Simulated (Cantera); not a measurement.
Premixed flame

A freely propagating, adiabatic, planar premixed flame of 4.25 % C2H6, 20.1 % O2, 75.6 % N2, unburnt at 450 K and 2.60 bar; mixture-averaged transport, grid criteria slope 0.08 and curve 0.16, no radiation.

Model: GRI-Mech 3.0 (53 species, 325 reactions), integrated in Cantera. Burning velocities carry a grid error of a few per cent, more on coarse grids.

```tsv
z (mm)	T (K)	u (m/s)	x C2H6	x O2	x NO	x O	x C2H	x C2H2
-0.579	450	0.438	0.0425	0.201	<1e-8	<1e-8	<1e-8	2.02e-8
-0.386	454	0.441	0.0424	0.200	<1e-8	<1e-8	<1e-8	2.51e-7
-0.289	466	0.454	0.0422	0.199	<1e-8	<1e-8	<1e-8	1.37e-6
-0.193	540	0.529	0.0408	0.193	2.31e-8	<1e-8	<1e-8	1.09e-5
-0.0965	891	0.886	0.0294	0.160	4.67e-7	1.84e-7	<1e-8	8.29e-5
-0.0482	1250	1.26	0.0133	0.125	1.69e-6	1.48e-5	<1e-8	0.000187
0	1611	1.64	0.000873	0.0864	3.48e-6	0.000536	1.68e-7	0.000256
0.0482	1766	1.79	1.62e-6	0.0668	5.63e-6	0.00233	7.82e-8	2.59e-5
0.0965	1835	1.85	<1e-8	0.0600	7.51e-6	0.00276	<1e-8	6.25e-7
0.193	1918	1.92	<1e-8	0.0550	1.03e-5	0.00223	<1e-8	<1e-8
0.386	1992	1.99	<1e-8	0.0521	1.37e-5	0.00124	<1e-8	<1e-8
0.772	2037	2.03	<1e-8	0.0507	1.71e-5	0.000526	<1e-8	<1e-8
1.54	2057	2.04	<1e-8	0.0503	2.02e-5	0.000224	<1e-8	<1e-8
```
x: mole fraction of selected species; z is measured from the peak of heat release.

```json
{
 "laminar_burning_velocity": "43.7 cm/s",
 "thermal_thickness": "0.193 mm",
 "peak x(O)": "0.00276",
 "peak x(C2H)": "2.35e-7",
 "peak x(C2H2)": "0.000276",
 "grid_points": "149"
}
```
